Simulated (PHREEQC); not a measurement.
PHREEQC input (ion-association model, wateq4f.dat):

```
SOLUTION 1
  temp 25
  units mol/kgw
  pH 7 charge
  S(6) 0.12
  Cu(2) 0.12
  B 0.094
  F 0.376
END
```

Output (species under 1e-12 mol/kgw left out):

```
Initial solution 1.

-----------------------------Solution composition------------------------------

	Elements           Molality       Moles

	B                 9.400e-02   9.400e-02
	Cu(2)             1.200e-01   1.200e-01
	F                 3.760e-01   3.760e-01
	S(6)              1.200e-01   1.200e-01

----------------------------Description of solution----------------------------

                                       pH  =   1.436      Charge balance
                                       pe  =   4.000
                        Activity of water  =   0.994
                 Ionic strength (mol/kgw)  =   3.278e-01
                       Mass of water (kg)  =   1.000e+00
                 Total alkalinity (eq/kg)  =  -3.760e-01
                       Temperature (°C)  =  25.00
                  Electrical balance (eq)  =  -3.512e-10
 Percent error, 100*(Cat-|An|)/(Cat+|An|)  =  -0.00
                               Iterations  =  11
                                  Total H  = 1.111267e+02
                                  Total O  = 5.599637e+01

----------------------------Distribution of species----------------------------

                                               Log       Log       Log    mole V
   Species          Molality    Activity  Molality  Activity     Gamma  cm³/mol

   H+              4.699e-02   3.660e-02    -1.328    -1.436    -0.108      0.00
   H2O             5.551e+01   9.940e-01     1.744    -0.003     0.000     18.07
B             9.400e-02
   BF4-            8.873e-02   5.616e-02    -1.052    -1.251    -0.199     (0)
   BF3OH-          2.676e-03   1.694e-03    -2.573    -2.771    -0.199     (0)
   H3BO3           2.294e-03   2.473e-03    -2.639    -2.607     0.033     (0)
   BF2(OH)2-       2.999e-04   1.898e-04    -3.523    -3.722    -0.199     (0)
   BF(OH)3-        3.438e-07   2.176e-07    -6.464    -6.662    -0.199     (0)
   H2BO3-          6.143e-11   3.888e-11   -10.212   -10.410    -0.199     (0)
Cu(2)         1.200e-01
   Cu+2            8.143e-02   2.302e-02    -1.089    -1.638    -0.549     (0)
   CuSO4           3.844e-02   4.146e-02    -1.415    -1.382     0.033     (0)
   CuF+            1.265e-04   9.256e-05    -3.898    -4.034    -0.136     (0)
   CuOH+           9.173e-09   6.250e-09    -8.038    -8.204    -0.167     (0)
   Cu2(OH)2+2      5.955e-11   1.709e-11   -10.225   -10.767    -0.542     (0)
F             3.760e-01
   BF4-            8.873e-02   5.616e-02    -1.052    -1.251    -0.199     (0)
   HF              1.125e-02   1.213e-02    -1.949    -1.916     0.033     (0)
   BF3OH-          2.676e-03   1.694e-03    -2.573    -2.771    -0.199     (0)
   H2F2            3.557e-04   3.836e-04    -3.449    -3.416     0.033     (0)
   F-              3.315e-04   2.210e-04    -3.479    -3.656    -0.176     (0)
   BF2(OH)2-       2.999e-04   1.898e-04    -3.523    -3.722    -0.199     (0)
   CuF+            1.265e-04   9.256e-05    -3.898    -4.034    -0.136     (0)
   HF2-            1.543e-05   1.029e-05    -4.812    -4.988    -0.176     (0)
   BF(OH)3-        3.438e-07   2.176e-07    -6.464    -6.662    -0.199     (0)
S(6)          1.200e-01
   HSO4-           4.519e-02   3.140e-02    -1.345    -1.503    -0.158     (0)
   CuSO4           3.844e-02   4.146e-02    -1.415    -1.382     0.033     (0)
   SO4-2           3.636e-02   8.823e-03    -1.439    -2.054    -0.615     (0)

------------------------------Saturation indices-------------------------------

  Phase               SI** log IAP   log K(298 K,   1 atm)

  Antlerite        -9.52     -1.23    8.29  Cu3(OH)4SO4
  Brochantite     -15.34     -0.00   15.34  Cu4(OH)6SO4
  Chalcanthite     -1.07     -3.71   -2.64  CuSO4:5H2O
  Cu(OH)2          -7.41      1.23    8.64  Cu(OH)2
  CuF2             -8.33     -8.95   -0.62  CuF2
  CuF2:2H2O        -4.40     -8.95   -4.55  CuF2:2H2O
  CuOCuSO4        -13.99     -2.46   11.53  CuO:CuSO4
  CuSO4            -6.70     -3.69    3.01  CuSO4
  H2(g)           -10.87    -14.02   -3.15  H2
  H2O(g)           -1.51     -0.00    1.51  H2O
  Langite         -16.80     -0.01   16.79  Cu4(OH)6SO4:H2O
  O2(g)           -61.45    -64.34   -2.89  O2
  Tenorite         -6.39      1.23    7.62  CuO

**For a gas, SI = log10(fugacity). Fugacity = pressure * phi / 1 atm.
  For ideal gases, phi = 1.
```

Precipitation was switched off in this run. Species that the database lacks are ignored. Real BF4- forms and hydrolyses slowly; the run takes it at equilibrium. Rows of some solids may be left out of the saturation table. The pe isn't typed and stays at its default of 4, so the indices of metals, sulfur and redox gases mean little.
